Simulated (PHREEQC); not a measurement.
Consider water at 25 °C and 50 atm with 1.7 mol KCl, 0.0098 mol K2SO4 and 0.4 mol KBr per kg of water. Closed to the air; pH follows from the charge balance.

Equilibrium calculation in PHREEQC: Pitzer model, pitzer.dat.

Problem. Give the saturation index SI = log(IAP/K) of Arcanite (K2SO4), Sylvite (KCl), before anything precipitates. Which could form?

Solution. Arcanite -1.40; Sylvite -0.83. All of them are undersaturated.

Under pressure, the constants of complexes without a molar volume in the database are unreliable.
